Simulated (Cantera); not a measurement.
Input: 1 mol Si, 0.056 mol H2O, 6.2 mol H2.

Equilibrium computed with Cantera from the NASA thermochemical tables; the gas is ideal and each condensed phase is pure. Candidate condensed phases: H2O, Si, SiO2; 18 gas species. Each liquid is taken as pure. Mutual solubility and eutectic melting of coexisting phases are not modelled. The tables hold silica as quartz up to 1696 K and as liquid above; real silica turns to tridymite and cristobalite and melts near 1996 K. Gases not in the tables: Si(OH)4. Equilibrium is a limit: real reactors are often held back by kinetics, nucleation or transport.

**Question.** What condenses at these points (T in K, P in Pa): (1998, 1); (1398, 100); (1848, 1); (1548, 100000); (1548, 1000); (1773, 0.10)?

**Answer.** 
| T (K) | P in Pa | condensed phases | Si condensed (%) |
|---|---|---|---|
| 1998 | 1 | gas only | 0.0 |
| 1398 | 100 | Si | 94.4 |
| 1848 | 1 | gas only | 0.0 |
| 1548 | 100000 | Si + SiO2 | 99.2 |
| 1548 | 1000 | Si | 94.4 |
| 1773 | 0.10 | gas only | 0.0 |
